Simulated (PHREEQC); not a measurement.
# Acid rinse or clean: an equilibrium model

Consider water at 25 °C and 50 atm with 0.0099 mol HBr, 0.00013 mol FeCl3 and 0.47 mol MnSO4 per kg of water. Closed to the air; pH follows from the charge balance.

Computed with PHREEQC (ion-association model, phreeqc.dat).

Q: Give the saturation index SI = log(IAP/K) of Goethite (FeOOH), Hematite (Fe2O3), before anything precipitates. Which could form?

A: Goethite +2.34; Hematite +6.68. Supersaturated: Goethite, Hematite. (pH 2.75.)

Ionic strength above about 0.7 mol/kgw puts this run outside the model's range. Under pressure, the constants of complexes without a molar volume in the database are unreliable.
